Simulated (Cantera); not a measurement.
An isothermal, constant-pressure homogeneous reactor starts with C2H4 : O2 : N2 = 0.0048 : 0.0022 : 1 (molar parts), equivalence ratio 6.5, at 1000 K and 4880 Torr. Integrator tolerance rtol = 1e-08.

Detailed kinetics in Cantera: GRI-Mech 3.0 (53 species, 325 reactions). GRI-Mech 3.0 was tuned for natural gas; its chemistry of ethylene as a main component is partial and can be far from experiment. GRI-Mech 3.0 stops at C3 and has no aromatics, soot or wall deposition, so with more carbon than oxygen in the feed, carbon stays in small species such as C2H2 where larger ones or solid carbon would form.

Q: What does this change do: temperature 1000 to 1523 K?

A: 
```
quantity                                            before                                    after
-----------------  ---------------------------------------  ---------------------------------------
x(C2H4) at 40.0 s  0.00267 (gas-phase equilibrium 9.08e-5)  2.37e-5 (gas-phase equilibrium 9.66e-7)
x(O2) at 40.0 s      <1e-12 (gas-phase equilibrium <1e-12)    <1e-12 (gas-phase equilibrium <1e-12)
x(H2) at 40.0 s    0.00115 (gas-phase equilibrium 0.00124)  0.00625 (gas-phase equilibrium 0.00687)
x(H2O2) at 40.0 s    <1e-12 (gas-phase equilibrium <1e-12)    <1e-12 (gas-phase equilibrium <1e-12)
x(NO) at 40.0 s      <1e-12 (gas-phase equilibrium <1e-12)  8.61e-10 (gas-phase equilibrium <1e-12)
```
